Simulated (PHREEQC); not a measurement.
Part of a PHREEQC output (ion-association model, phreeqc.dat) (species under 1e-09 mol/kgw left out):

```
Initial solution 1.

-----------------------------Solution composition------------------------------

	Elements           Molality       Moles

	Cl                6.500e-01   6.500e-01
	F                 2.150e-02   2.150e-02
	Na                3.500e-03   3.500e-03
	Si                1.400e-04   1.400e-04

----------------------------Description of solution----------------------------

                                       pH  =   0.310      Charge balance
                                       pe  =   4.000
    Specific Conductance (µS/cm,  20°C)  = 167949
                        Density (g/cm³)  =   1.00993
                               Volume (L)  =   1.01414
                        Activity of water  =   0.978
                 Ionic strength (mol/kgw)  =   6.505e-01
                       Mass of water (kg)  =   1.000e+00
                 Total alkalinity (eq/kg)  =  -6.680e-01
                       Temperature (°C)  =  20.00
                  Electrical balance (eq)  =  -3.131e-15
 Percent error, 100*(Cat-|An|)/(Cat+|An|)  =  -0.00
                               Iterations  =  14
                                  Total H  = 1.116799e+02
                                  Total O  = 5.550622e+01

----------------------------Distribution of species----------------------------

                                               Log       Log       Log    mole V
   Species          Molality    Activity  Molality  Activity     Gamma  cm³/mol

   H+              6.468e-01   4.899e-01    -0.189    -0.310    -0.121      0.00
   H2O             5.551e+01   9.775e-01     1.744    -0.010     0.000     18.05
Cl            6.500e-01
   Cl-             6.500e-01   4.129e-01    -0.187    -0.384    -0.197     18.59
F             2.150e-02
   HF              2.059e-02   2.392e-02    -1.686    -1.621     0.065     12.26
   SiF6-2          1.399e-04   2.774e-05    -3.854    -4.557    -0.703     45.02
   F-              5.798e-05   3.560e-05    -4.237    -4.449    -0.212     -0.69
   HF2-            4.198e-06   3.133e-06    -5.377    -5.504    -0.127     22.51
   NaF             4.441e-08   5.159e-08    -7.353    -7.287     0.065      7.06
Na            3.500e-03
   Na+             3.500e-03   2.518e-03    -2.456    -2.599    -0.143     -0.76
   NaF             4.441e-08   5.159e-08    -7.353    -7.287     0.065      7.06
Si            1.400e-04
   SiF6-2          1.399e-04   2.774e-05    -3.854    -4.557    -0.703     45.02
   H4SiO4          7.703e-08   8.947e-08    -7.113    -7.048     0.065     52.53

------------------------------Saturation indices-------------------------------

  Phase               SI** log IAP   log K(293 K,   1 atm)

  Chalcedony       -3.42     -7.03   -3.61  SiO2
  H2(g)            -8.66    -11.75   -3.09  H2
  H2O(g)           -1.64     -0.01    1.63  H2O
  Halite           -4.55     -2.98    1.57  NaCl
  O2(g)           -67.69    -70.55   -2.85  O2
  Quartz           -2.97     -7.03   -4.06  SiO2
  SiO2(a)          -4.27     -7.03   -2.75  SiO2

**For a gas, SI = log10(fugacity). Fugacity = pressure * phi / 1 atm.
  For ideal gases, phi = 1.
```

### Question
What share of the F does its main species hold, and what mean charge does dissolved F carry?

### Answer
HF holds 96 % of the F; over all its species the charge per F is -0.02.

Precipitation was switched off in this run. SiF6-2 is the database's only silicon fluoride. Rows of some solids may be left out of the saturation table. The pe isn't typed and stays at its default of 4, so the indices of metals, sulfur and redox gases mean little.
